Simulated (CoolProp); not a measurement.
CHF3 (R23) at 462.01 K and 6.1 MPa flows at 0.15 m/s in a round tube of 50 mm bore and 15 µm roughness, fully developed (64/Re and Nu = 3.66 if laminar; Colebrook and Gnielinski if turbulent). Each further row changes one setting.

Computed with CoolProp (reference Helmholtz-energy equation of state, Penoncello 2003).

```json
[
 {"case": "as stated", "Reynolds number": "38700", "Darcy friction factor": "0.0230", "pressure drop (Pa/m)": "0.627", "heat-transfer coefficient (W/(m² K))": "57.8", "mass flow (kg/h)": "128"},
 {"case": "velocity 0.3 m/s", "Reynolds number": "77400", "Darcy friction factor": "0.0203", "pressure drop (Pa/m)": "2.21", "heat-transfer coefficient (W/(m² K))": "103", "mass flow (kg/h)": "257"},
 {"case": "diameter 100 mm", "Reynolds number": "77400", "Darcy friction factor": "0.0197", "pressure drop (Pa/m)": "0.268", "heat-transfer coefficient (W/(m² K))": "49.8", "mass flow (kg/h)": "513"}
]
```

Viscosity comes from a separate model (Shan 2000). Thermal conductivity comes from a separate model (Shan 2000).
